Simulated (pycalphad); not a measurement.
# Phase fields of B-C as a text map

CALPHAD calculation (pycalphad, COST 507 light-alloy database (1999)), 1 atm. The database dates from 1999; later assessments differ in places, in temperatures and in the compounds included. Kinetics are ignored, which matters at the lower temperatures.

Columns run from 0.2 at.% C, then 2 to 98 at.% in steps of 2, to 99.8 at.%; rows are temperatures in °C.

```
 3027 aaaaaaaaaaaaaaaaaaaaabbbbbbbbbbbbbbbbbbbbbbbbbbbbbc
 2934 aaaaaaaaaaaaaaaaaaaabbbbbbbbbbbbbbbbbbbbbbbbbbbbbbc
 2840 aaaaaaaaaaaaaaaaaaabbbbbbbbbbbbbbbbbbbbbbbbbbbbbbbc
 2747 aaaaaaaaaaaaaaaaaabbbbbbbbbbbbbbbbbbbbbbbbbbbbbbbbc
 2654 aaaaaaaaaaaaaaaaabbbbbbbbbbbbbbbbbbbbbbbbbbbbbbbbbc
 2560 aaaaaaaaaaaaaaaaabbbbbbbbbbbbbbbbbbbbbbbbbbbbbbbbcc
 2467 aaaaaaaaaaaaaaaabbbbbbbbbbbbbbbbbbbbbbbbbbbbbbbbbcc
 2374 aaaaddddeefffffffffffffffffffffffffffffffffffffffcc
 2280 aadddddeeeffffffffffffffffffffffffffffffffffffffffc
 2187 adddddeeeeffffffffffffffffffffffffffffffffffffffffc
 2094 ghhhheeeeeffffffffffffffffffffffffffffffffffffffffc
 2000 ihhhheeeeeffffffffffffffffffffffffffffffffffffffffc
 1907 ihhhheeeeeffffffffffffffffffffffffffffffffffffffffc
 1814 ihhhheeeeeffffffffffffffffffffffffffffffffffffffffc
 1720 ihhhheeeeeffffffffffffffffffffffffffffffffffffffffc
 1627 ihhhheeeeeffffffffffffffffffffffffffffffffffffffffc
 1534 ihhhheeeeeffffffffffffffffffffffffffffffffffffffffc
 1440 ihhhheeeeeffffffffffffffffffffffffffffffffffffffffc
 1347 ihhhheeeeeffffffffffffffffffffffffffffffffffffffffc
 1254 ihhhheeeeefffffffffffffffffffffffffffffffffffffffff
 1160 ihhhheeeeefffffffffffffffffffffffffffffffffffffffff
 1067 ihhhheeeeefffffffffffffffffffffffffffffffffffffffff
  974 ihhhheeeeefffffffffffffffffffffffffffffffffffffffff
  880 ihhhheeeeefffffffffffffffffffffffffffffffffffffffff
  787 ihhhheeeeefffffffffffffffffffffffffffffffffffffffff
  694 ihhheeeeeefffffffffffffffffffffffffffffffffffffffff
  600 ihhheeeeeefffffffffffffffffffffffffffffffffffffffff
  507 ihhheeeeeefffffffffffffffffffffffffffffffffffffffff
  414 ihhheeeeeefffffffffffffffffffffffffffffffffffffffff
  320 ihhheeeeeefffffffffffffffffffffffffffffffffffffffff
  227 hhhheeeeeefffffffffffffffffffffffffffffffffffffffff
```

Key: a = LIQUID; b = GRAPHITE + LIQUID; c = GRAPHITE; d = B4C + LIQUID; e = B4C; f = B4C + GRAPHITE; g = BETA_RHOMBO_B + LIQUID; h = B4C + BETA_RHOMBO_B; i = BETA_RHOMBO_B.

Database names, with the compositions (at.%) that they take in these runs: B4C: B 80-93 C 7-20. BETA_RHOMBO_B is β-boron.
